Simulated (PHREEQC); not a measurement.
PHREEQC input (Pitzer model, pitzer.dat):

```
SOLUTION 1
  temp 25
  units mol/kgw
  pH 7 charge
  Li 0.0092
  Si 7.8e-07
END
```

Output (species under 1e-12 mol/kgw left out):

```
Initial solution 1.

-----------------------------Solution composition------------------------------

	Elements           Molality       Moles

	Li                9.200e-03   9.200e-03
	Si                7.800e-07   7.800e-07

----------------------------Description of solution----------------------------

                                       pH  =  11.913      Charge balance
                                       pe  =   4.000
    Specific Conductance (µS/cm,  25°C)  = 2032
                        Density (g/cm³)  =   0.99731
                               Volume (L)  =   1.00292
                        Activity of water  =   1.000
                 Ionic strength (mol/kgw)  =   9.200e-03
                       Mass of water (kg)  =   1.000e+00
                 Total alkalinity (eq/kg)  =   9.200e-03
                       Temperature (°C)  =  25.00
                  Electrical balance (eq)  =   2.926e-15
 Percent error, 100*(Cat-|An|)/(Cat+|An|)  =   0.00
                               Iterations  =  13
                         Gamma iterations  =   2
                      Osmotic coefficient  =   0.96753
                         Density of water  =   0.99704
                                  Total H  = 1.110216e+02
                                  Total O  = 5.551542e+01

----------------------------Distribution of species----------------------------

                                                    MacInnes  MacInnes
                                MacInnes       Log       Log       Log    mole V
   Species          Molality    Activity  Molality  Activity     Gamma  cm³/mol

   OH-             9.199e-03   8.284e-03    -2.036    -2.082    -0.045     -4.04
   H+              1.353e-12   1.221e-12   -11.869   -11.913    -0.044      0.00
   H2O             5.551e+01   9.997e-01     1.744    -0.000     0.000     18.07
Li            9.200e-03
   Li+             9.200e-03   8.326e-03    -2.036    -2.080    -0.043     -1.35
Si            7.800e-07
   H3SiO4-         7.186e-07   6.455e-07    -6.143    -6.190    -0.047     28.03
   H2SiO4-2        5.604e-08   3.595e-08    -7.252    -7.444    -0.193     (0)
   H4SiO4          5.333e-09   5.347e-09    -8.273    -8.272     0.001     52.08

------------------------------Saturation indices-------------------------------

  Phase               SI** log IAP   log K(298 K,   1 atm)

  Chalcedony       -4.72     -8.27   -3.55  SiO2
  H2O(g)           -1.50     -0.00    1.50  H2O
  Quartz           -4.29     -8.27   -3.98  SiO2
  SiO2(a)          -5.61     -8.27   -2.66  SiO2

**For a gas, SI = log10(fugacity). Fugacity = pressure * phi / 1 atm.
  For ideal gases, phi = 1.
```

No solid was allowed to form. Rows of some solids may be left out of the saturation table. The pe isn't typed and stays at its default of 4, so the indices of metals, sulfur and redox gases mean little.
